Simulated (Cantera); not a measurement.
Metals in furnace atmospheres: Fe + NH3 + CO

A closed system holds: 1 mol Fe, 3.8 mol NH3, 4 mol CO, held at 1475 K and 7.50 mbar.

Method: chemical equilibrium by Gibbs-energy minimisation in Cantera with the NASA 1993 tables (ideal gas, pure condensed phases). Candidate condensed phases: C, C6H6, C7H8, C8H18, Fe, Fe(CO)5, FeO, Fe(OH)2, Fe(OH)3, Fe2O3, Fe3O4, H2O; 140 gas species. Equilibrium is a limit: real reactors are often held back by kinetics, nucleation or transport.

x(H2): 0.491
x(CO): 0.345
x(N2): 0.164
x(H): 0.000105
x(HCN): 2.85e-5
x(H2O): 2.31e-5
x(Fe): 1.16e-5
x(CO2): 6.52e-6
n(Fe(γ)): 1.000 mol
gas amount: 11.60 mol
log10 activity of C(graphite) (absent): -0.94
log10 activity of Fe(OH)2(s) (absent): -16.24
log10 activity of Fe(OH)3(s) (absent): -26.66
